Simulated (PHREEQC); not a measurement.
Make-up at 25 °C: 1.75 mmol/kgw (CH3)4NF and 0.042 mmol/kgw NaH2PO4. Closed to the air; pH follows from the charge balance.

Model: ion-association model, phreeqc.dat, run in PHREEQC.

```
Item                     Result
--------------  ---------------
pH                         6.05
ionic strength  0.00180 mol/kgw
```

| species | molality | activity | log γ |
|---|---|---|---|
| (CH3)4N+ | 0.00175 | 0.00167 | -0.020 |
| F- | 0.00175 | 0.00167 | -0.021 |
| Na+ | 4.20e-5 | 4.00e-5 | -0.020 |
| H2PO4- | 3.89e-5 | 3.71e-5 | -0.020 |
| HPO4-2 | 3.14e-6 | 2.61e-6 | -0.081 |
| HF | 2.21e-6 | 2.21e-6 | 0.000 |
| H+ | 9.24e-7 | 8.84e-7 | -0.019 |
| NaF | 3.84e-8 | 3.84e-8 | 0.000 |

This is a speciation only: nothing precipitates in the calculation. Species that the database lacks are ignored. (CH3)4N+ isn't in the database: it is added as a free cation with an ion size of 4 Å.
